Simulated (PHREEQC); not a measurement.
PHREEQC input (ion-association model, phreeqc.dat):

```
SOLUTION 1
  temp 20
  units mmol/kgw
  pH 7 charge
  Cl 2.8
  Mn(2) 19.4
  S(6) 18
END
```

Output (species under 1e-10 mol/kgw left out):

```
Initial solution 1.

-----------------------------Solution composition------------------------------

	Elements           Molality       Moles

	Cl                2.800e-03   2.800e-03
	Mn(2)             1.940e-02   1.940e-02
	S(6)              1.800e-02   1.800e-02

----------------------------Description of solution----------------------------

                                       pH  =   6.548      Charge balance
                                       pe  =   4.000
    Specific Conductance (µS/cm,  20°C)  = 2417
                        Density (g/cm³)  =   1.00098
                               Volume (L)  =   1.00192
                        Activity of water  =   0.999
                 Ionic strength (mol/kgw)  =   5.297e-02
                       Mass of water (kg)  =   1.000e+00
                 Total alkalinity (eq/kg)  =   3.335e-20
                       Temperature (°C)  =  20.00
                  Electrical balance (eq)  =  -5.444e-15
 Percent error, 100*(Cat-|An|)/(Cat+|An|)  =  -0.00
                               Iterations  =   5
                                  Total H  = 1.110124e+02
                                  Total O  = 5.557822e+01

----------------------------Distribution of species----------------------------

                                               Log       Log       Log    mole V
   Species          Molality    Activity  Molality  Activity     Gamma  cm³/mol

   H+              3.325e-07   2.834e-07    -6.478    -6.548    -0.069      0.00
   OH-             2.984e-08   2.414e-08    -7.525    -7.617    -0.092     -4.09
   H2O             5.551e+01   9.994e-01     1.744    -0.000     0.000     18.05
Cl            2.800e-03
   Cl-             2.729e-03   2.216e-03    -2.564    -2.655    -0.090     18.08
   MnCl+           7.106e-05   5.849e-05    -4.148    -4.233    -0.085     -4.32
   MnCl2           5.589e-08   5.657e-08    -7.253    -7.247     0.005     92.48
Mn(2)         1.940e-02
   Mn+2            1.356e-02   6.480e-03    -1.868    -2.188    -0.321    -18.79
   MnSO4           5.772e-03   5.843e-03    -2.239    -2.233     0.005     24.92
   MnCl+           7.106e-05   5.849e-05    -4.148    -4.233    -0.085     -4.32
   MnOH+           4.715e-07   3.881e-07    -6.327    -6.411    -0.085     (0)
   MnCl2           5.589e-08   5.657e-08    -7.253    -7.247     0.005     92.48
S(6)          1.800e-02
   SO4-2           1.223e-02   5.586e-03    -1.913    -2.253    -0.340     14.51
   MnSO4           5.772e-03   5.843e-03    -2.239    -2.233     0.005     24.92
   HSO4-           1.688e-07   1.383e-07    -6.773    -6.859    -0.087     40.08

------------------------------Saturation indices-------------------------------

  Phase               SI** log IAP   log K(293 K,   1 atm)

  H2(g)           -21.14    -24.22   -3.09  H2
  H2O(g)           -1.63     -0.00    1.63  H2O
  Hausmannite      -8.47     53.81   62.29  Mn3O4
  Manganite        -3.89     21.45   25.34  MnOOH
  O2(g)           -42.72    -45.58   -2.85  O2
  Pyrochroite      -4.29     10.91   15.20  Mn(OH)2
  Pyrolusite      -10.19     32.00   42.19  MnO2:H2O

**For a gas, SI = log10(fugacity). Fugacity = pressure * phi / 1 atm.
  For ideal gases, phi = 1.
```

Precipitation was switched off in this run. Rows of some solids may be left out of the saturation table. The pe isn't typed and stays at its default of 4, so the indices of metals, sulfur and redox gases mean little.
